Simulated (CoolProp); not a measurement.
A single-stage vapour-compression cycle with the fluid: evaporating at 231.15 K (dew point), condensing at 294.15 K (bubble point), superheat 10 K, subcooling 2 K, compressor efficiency 0.6, no pressure losses. The same conditions are run with several fluids, on thermodynamics alone (safety and materials aside).

Computed with CoolProp (reference Helmholtz-energy equation of state of each fluid (C3F8 (R218): Lemmon 2006; R1234ze(E): Thol 2016; R1234yf: Lemmon 2022; nitrous oxide: Lemmon 2006; n-perfluorobutane: Gao 2022; R152A: Outcalt 1996)).

Question: Rank C3F8 (R218), R1234ze(E), R1234yf, nitrous oxide, n-perfluorobutane, R152A by cooling COP, highest first.

Answer: R152A (1.73), R1234ze(E) (1.67), R1234yf (1.61), nitrous oxide (1.34), n-perfluorobutane (1.30), C3F8 (R218) (1.29)

```
fluid              pressure ratio  discharge temperature (K)  refrigerating effect (kJ/kg)  volumetric capacity (kJ/m³)
-----------------  --------------  -------------------------  ----------------------------  ---------------------------
C3F8 (R218)                  9.78                      303.5                          50.5                          391
R1234ze(E)                   13.4                      341.9                           137                          261
R1234yf                      10.8                      332.9                           118                          387
nitrous oxide                5.91                      416.8                           196                         4170
n-perfluorobutane            16.4                      294.1                          51.1                         87.6
R152A                        12.4                      384.6                           253                          361
```

The compression ends wet for: n-perfluorobutane.
